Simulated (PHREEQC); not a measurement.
Part of a PHREEQC output (ion-association model, phreeqc.dat) (species under 1e-09 mol/kgw left out):

```
Initial solution 1.

-----------------------------Solution composition------------------------------

	Elements           Molality       Moles

	F                 3.410e-02   3.410e-02
	K                 3.300e-02   3.300e-02
	N(-3)             1.700e-03   1.700e-03
	S(6)              1.700e-03   1.700e-03

----------------------------Description of solution----------------------------

                                       pH  =   4.161      Charge balance
                                       pe  =   4.000
    Specific Conductance (µS/cm,  20°C)  = 3541
                        Density (g/cm³)  =   0.99998
                               Volume (L)  =   1.00215
                        Activity of water  =   0.999
                 Ionic strength (mol/kgw)  =   3.612e-02
                       Mass of water (kg)  =   1.000e+00
                 Total alkalinity (eq/kg)  =  -2.800e-03
                       Temperature (°C)  =  20.00
                  Electrical balance (eq)  =  -1.598e-11
 Percent error, 100*(Cat-|An|)/(Cat+|An|)  =  -0.00
                               Iterations  =   8
                                  Total H  = 1.110220e+02
                                  Total O  = 5.551302e+01

----------------------------Distribution of species----------------------------

                                               Log       Log       Log    mole V
   Species          Molality    Activity  Molality  Activity     Gamma  cm³/mol

   H+              7.955e-05   6.903e-05    -4.099    -4.161    -0.062      0.00
   H2O             5.551e+01   9.988e-01     1.744    -0.001     0.000     18.05
F             3.410e-02
   F-              3.111e-02   2.594e-02    -1.507    -1.586    -0.079     -1.24
   HF              2.436e-03   2.456e-03    -2.613    -2.610     0.004     12.26
   HF2-            2.788e-04   2.344e-04    -3.555    -3.630    -0.075     21.95
K             3.300e-02
   K+              3.284e-02   2.742e-02    -1.484    -1.562    -0.078      8.97
   KSO4-           1.602e-04   1.358e-04    -3.795    -3.867    -0.072     34.11
N(-3)         1.700e-03
   NH4+            1.684e-03   1.390e-03    -2.774    -2.857    -0.083     17.92
   NH4SO4-         1.640e-05   1.379e-05    -4.785    -4.860    -0.075     36.25
   NH3             7.945e-09   8.011e-09    -8.100    -8.096     0.004     24.19
S(6)          1.700e-03
   SO4-2           1.518e-03   7.702e-04    -2.819    -3.113    -0.295     14.37
   KSO4-           1.602e-04   1.358e-04    -3.795    -3.867    -0.072     34.11
   NH4SO4-         1.640e-05   1.379e-05    -4.785    -4.860    -0.075     36.25
   HSO4-           5.525e-06   4.645e-06    -5.258    -5.333    -0.075     40.05

------------------------------Saturation indices-------------------------------

  Phase               SI** log IAP   log K(293 K,   1 atm)

  H2(g)           -16.36    -19.45   -3.09  H2
  H2O(g)           -1.63     -0.00    1.63  H2O
  NH3(g)          -10.00     -8.10    1.90  NH3
  O2(g)           -52.27    -55.12   -2.85  O2

**For a gas, SI = log10(fugacity). Fugacity = pressure * phi / 1 atm.
  For ideal gases, phi = 1.
```

**Question.** What share of the S does its main species hold, and what mean charge does dissolved S carry?

**Answer.** SO4-2 holds 89 % of the S; over all its species the charge per S is -1.89.

No solid was allowed to form. Rows of some solids may be left out of the saturation table. The pe isn't typed and stays at its default of 4, so the indices of metals, sulfur and redox gases mean little.
